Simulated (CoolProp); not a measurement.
A single-stage vapour-compression cycle with the fluid: evaporating at 323.15 K (dew point), condensing at 375.15 K (bubble point), superheat 8 K, subcooling 5 K, compressor efficiency 0.6, no pressure losses. The same conditions are run with several fluids, on thermodynamics alone (safety and materials aside).

The numbers come from the reference Helmholtz-energy equation of state of each fluid (R124: de Vries 1995; ethanol: Schroeder 2014; R113: Marx 1992; R1234ze(Z): Akasaka 2019; c-C4F8 (RC318): Platzer 1990; R365MFC: Lemmon 2016) in CoolProp. The equations of Platzer and Polt are older, rougher fits.

```
fluid           cooling COP  pressure ratio  discharge temperature (K)  refrigerating effect (kJ/kg)  volumetric capacity (kJ/m³)
--------------  -----------  --------------  -------------------------  ----------------------------  ---------------------------
R124                   2.45            3.19                      390.1                          76.3                         3490
ethanol                3.32            8.16                          ?                           768                            ?
R113                      ?            4.17                      385.1                           103                          804
R1234ze(Z)             2.87               ?                      394.2                           129                         2360
c-C4F8 (RC318)            ?            3.30                      376.4                          38.8                         2160
R365MFC                2.88            4.33                      378.0                           122                            ?
```

Complete the blanks.


- ethanol, discharge temperature (K): 465.4
- ethanol, volumetric capacity (kJ/m³): 383
- R113, cooling COP: 3.05
- R1234ze(Z), pressure ratio: 3.60
- c-C4F8 (RC318), cooling COP: 1.92
- R365MFC, volumetric capacity (kJ/m³): 985
